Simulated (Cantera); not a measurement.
An isothermal, constant-pressure homogeneous reactor starts with C2H6 : O2 : N2 = 0.0051 : 0.0084 : 1 (molar parts), equivalence ratio 2.1, at 1548 K and 13.8 atm. Integrator tolerance rtol = 1e-08.

Model: GRI-Mech 3.0 (53 species, 325 reactions), integrated in Cantera. The pressure lies above the range GRI-Mech 3.0 was tuned for (to about 10 atm).

What does this change do: temperature 1548 to 1600 K?


| quantity | before | after |
|---|---|---|
| x(C2H6) at 2.00 s | 7.01e-8 (gas-phase equilibrium <1e-12) | 4.04e-8 (gas-phase equilibrium <1e-12) |
| x(O2) at 2.00 s | <1e-12 (gas-phase equilibrium <1e-12) | 1.21e-12 (gas-phase equilibrium <1e-12) |
| x(N2O) at 2.00 s | <1e-12 (gas-phase equilibrium <1e-12) | 1.32e-12 (gas-phase equilibrium 1.06e-12) |
| x(CO) at 2.00 s | 0.00620 (gas-phase equilibrium 0.00845) | 0.00685 (gas-phase equilibrium 0.00851) |
| x(NO) at 2.00 s | 4.57e-9 (gas-phase equilibrium 1.76e-9) | 2.21e-8 (gas-phase equilibrium 4.25e-9) |
| x(C2H2) at 2.00 s | 0.000693 (gas-phase equilibrium <1e-12) | 0.000525 (gas-phase equilibrium <1e-12) |
| x(CH4) at 2.00 s | 0.000387 (gas-phase equilibrium 8.21e-10) | 0.000278 (gas-phase equilibrium 4.54e-10) |

What does this change do: temperature 1548 to 1150 K?


```json
[
 {"quantity": "x(C2H6) at 2.00 s", "before": "7.01e-8 (gas-phase equilibrium <1e-12)", "after": "7.41e-6 (gas-phase equilibrium <1e-12)"},
 {"quantity": "x(O2) at 2.00 s", "before": "<1e-12 (gas-phase equilibrium <1e-12)", "after": "1.53e-7 (gas-phase equilibrium <1e-12)"},
 {"quantity": "x(N2O) at 2.00 s", "before": "<1e-12 (gas-phase equilibrium <1e-12)", "after": "4.02e-9 (gas-phase equilibrium <1e-12)"},
 {"quantity": "x(CO) at 2.00 s", "before": "0.00620 (gas-phase equilibrium 0.00845)", "after": "0.00661 (gas-phase equilibrium 0.00757)"},
 {"quantity": "x(NO) at 2.00 s", "before": "4.57e-9 (gas-phase equilibrium 1.76e-9)", "after": "5.88e-11 (gas-phase equilibrium <1e-12)"},
 {"quantity": "x(C2H2) at 2.00 s", "before": "0.000693 (gas-phase equilibrium <1e-12)", "after": "0.000331 (gas-phase equilibrium <1e-12)"},
 {"quantity": "x(CH4) at 2.00 s", "before": "0.000387 (gas-phase equilibrium 8.21e-10)", "after": "0.000824 (gas-phase equilibrium 5.00e-7)"}
]
```
